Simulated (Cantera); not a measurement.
## Equilibrium for carbon deposition, reforming and gasification: CO + NH₃

A closed system holds: 1 mol CO, 0.18 mol NH₃, equilibrated at 0.130 bar.

These are equilibrium values from Cantera (NASA tables, ideal gas, pure condensed phases), not measurements of a reactor. Candidate condensed phases: C, C₆H₆, C₇H₈, C₈H₁₈, H₂O; 136 gas species. The numbers say what is thermodynamically allowed, not how fast it happens.

```csv
T (°C),x CO,x CO₂,x H₂,x H,x H₂O,x N₂,n C(graphite)
527,0.181,0.420,0.188,3.48e-12,0.103,0.101,0.460
727,0.689,0.0351,0.199,2.81e-9,0.00705,0.0690,0.0543
927,0.734,0.00132,0.198,2.44e-7,0.000491,0.0663,0.00234
1127,0.735,0.000121,0.198,6.01e-6,7.06e-5,0.0662,0.000150
1327,0.735,5.34e-5,0.198,6.72e-5,4.33e-5,0.0661,0
1527,0.735,4.38e-5,0.198,0.000442,4.51e-5,0.0661,0
1727,0.734,3.80e-5,0.197,0.00200,4.68e-5,0.0661,0
1927,0.733,3.41e-5,0.194,0.00689,4.77e-5,0.0659,0
2127,0.728,3.11e-5,0.187,0.0191,4.73e-5,0.0655,0
2327,0.719,2.86e-5,0.172,0.0442,4.43e-5,0.0647,0
2527,0.703,2.59e-5,0.146,0.0868,3.76e-5,0.0633,0
2727,0.682,2.24e-5,0.111,0.146,2.70e-5,0.0613,0
```
x: gas mole fraction; n: condensed amount in mol.

From 527 °C to 1127 °C the condensed part is C(graphite). From 1327 °C to 2727 °C nothing is condensed. The main C-bearing gas is CO₂ at 527 °C and CO at 2727 °C.
